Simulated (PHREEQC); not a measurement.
PHREEQC input (Pitzer model, pitzer.dat):

```
SOLUTION 1
  temp 25
  units mol/kgw
  pH 7 charge
  Cl 0.8
  Ca 0.4
END
```

Output (species under 1e-10 mol/kgw left out):

```
Initial solution 1.

-----------------------------Solution composition------------------------------

	Elements           Molality       Moles

	Ca                4.000e-01   4.000e-01
	Cl                8.000e-01   8.000e-01

----------------------------Description of solution----------------------------

                                       pH  =   6.713      Charge balance
                                       pe  =   4.000
    Specific Conductance (µS/cm,  25°C)  = 54629
                        Density (g/cm³)  =   1.03237
                               Volume (L)  =   1.01165
                        Activity of water  =   0.981
                 Ionic strength (mol/kgw)  =   1.200e+00
                       Mass of water (kg)  =   1.000e+00
                 Total alkalinity (eq/kg)  =   4.727e-15
                       Temperature (°C)  =  25.00
                  Electrical balance (eq)  =   1.603e-12
 Percent error, 100*(Cat-|An|)/(Cat+|An|)  =   0.00
                               Iterations  =   5
                         Gamma iterations  =   3
                      Osmotic coefficient  =   0.89423
                         Density of water  =   0.99704
                                  Total H  = 1.110124e+02
                                  Total O  = 5.550622e+01

----------------------------Distribution of species----------------------------

                                                    MacInnes  MacInnes
                                MacInnes       Log       Log       Log    mole V
   Species          Molality    Activity  Molality  Activity     Gamma  cm³/mol

   OH-             2.162e-07   5.128e-08    -6.665    -7.290    -0.625     -1.80
   H+              2.162e-07   1.936e-07    -6.665    -6.713    -0.048      0.00
   H2O             5.551e+01   9.809e-01     1.744    -0.008     0.000     18.07
Ca            4.000e-01
   Ca+2            4.000e-01   1.001e-01    -0.398    -1.000    -0.602    -16.35
Cl            8.000e-01
   Cl-             8.000e-01   4.755e-01    -0.097    -0.323    -0.226     19.03

------------------------------Saturation indices-------------------------------

  Phase               SI** log IAP   log K(298 K,   1 atm)

  H2O(g)           -1.51     -0.01    1.50  H2O
  Portlandite     -10.39    -15.58   -5.19  Ca(OH)2

**For a gas, SI = log10(fugacity). Fugacity = pressure * phi / 1 atm.
  For ideal gases, phi = 1.
```

This is a speciation only: nothing precipitates in the calculation. Species that the database lacks are ignored. Rows of some solids may be left out of the saturation table. The pe isn't typed and stays at its default of 4, so the indices of metals, sulfur and redox gases mean little.
